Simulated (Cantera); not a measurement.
An adiabatic, constant-volume homogeneous reactor starts with CH4 : O2 : N2 = 1 : 3.39 : 12.7 (molar parts), at 1800 K and 0.920 bar.

Model: GRI-Mech 3.0 (53 species, 325 reactions), integrated in Cantera.

One state of this run: T (K) = 2785; P (bar) = 1.46; x CH4 = <1e-12; x O2 = 0.0711; x HO2 = 1.32e-5; x H2O2 = 3.72e-7; x HCO = 1.25e-8; x CH2O = 6.23e-11. x: mole fraction; the columns are a selection and need not sum to one.

Which value of t (s) does it belong to?
(A) 4.31e-6
(B) 4.31e-5
(C) 0.00928
(D) 0.000200

C, 0.00928
